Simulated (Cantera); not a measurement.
Input (Python, Cantera) and output of one run.

```python
import numpy as np
import cantera as ct

gas_names = """
    O2 Br2
""".split()
cond_names = """
    Ca(L) CaBr2(L) CaO(s)
""".split()


# ... load() reads the species with a 1 bar reference pressure and builds the phases ...
species = {s.name: s for s in load("nasa_gas.yaml", gas_names) + load("nasa_condensed.yaml", cond_names)}
T = 1825
g = {n: (s.thermo.h(T) - T * s.thermo.s(T)) / (ct.gas_constant * T * np.log(10)) for n, s in species.items()}
valid = cond_names  # the entries whose range holds T


def stable(la, lb):
    # potentials (over RT ln 10) of the two non-metals from log10 p(O2) and log10 p(Br2) in bar
    mu = {}
    mu["O"] = (g["O2"] + la) / 2
    mu["Br"] = (g["Br2"] + lb) / 2
    cost = {}
    for n in valid:
        c = species[n].composition
        cost[n] = (g[n] - sum(c.get(e, 0) * m for e, m in mu.items())) / c["Ca"]
    return min(cost, key=cost.get)


results = []
for lb in [0, -0.7, -1.4, -2.1, -2.8, -3.5, -4.2, -4.8, -5.5, -6.2, -6.9, -7.6, -8.3, -9]:
    row = [stable(la, lb) for la in [-13, -11.9, -10.8, -9.8, -8.7, -7.6, -6.5, -5.5, -4.4, -3.3, -2.2, -1.2, -0.1, 1]]
    results.append(row)
    print(f"{lb:6.1f}  " + " ".join(f"{valid.index(n):x}" for n in row))
print("key: " + ", ".join(f"{i:x} {n}" for i, n in enumerate(valid)))
```

Result:

```
   0.0  1 1 1 1 1 1 1 1 1 1 1 1 1 1
  -0.7  1 1 1 1 1 1 1 1 1 1 1 1 1 2
  -1.4  1 1 1 1 1 1 1 1 1 1 1 1 2 2
  -2.1  1 1 1 1 1 1 1 1 1 1 2 2 2 2
  -2.8  1 1 1 1 1 1 1 1 1 2 2 2 2 2
  -3.5  1 1 1 1 1 1 1 1 2 2 2 2 2 2
  -4.2  1 1 1 1 1 1 1 2 2 2 2 2 2 2
  -4.8  1 1 1 1 1 2 2 2 2 2 2 2 2 2
  -5.5  1 1 1 1 2 2 2 2 2 2 2 2 2 2
  -6.2  1 1 1 2 2 2 2 2 2 2 2 2 2 2
  -6.9  1 1 2 2 2 2 2 2 2 2 2 2 2 2
  -7.6  2 2 2 2 2 2 2 2 2 2 2 2 2 2
  -8.3  2 2 2 2 2 2 2 2 2 2 2 2 2 2
  -9.0  2 2 2 2 2 2 2 2 2 2 2 2 2 2
key: 0 Ca(L), 1 CaBr2(L), 2 CaO(s)
```

Cantera with NASA thermochemical tables; ideal gases at 1 bar, condensed phases pure. Not in the tables: oxide halides.
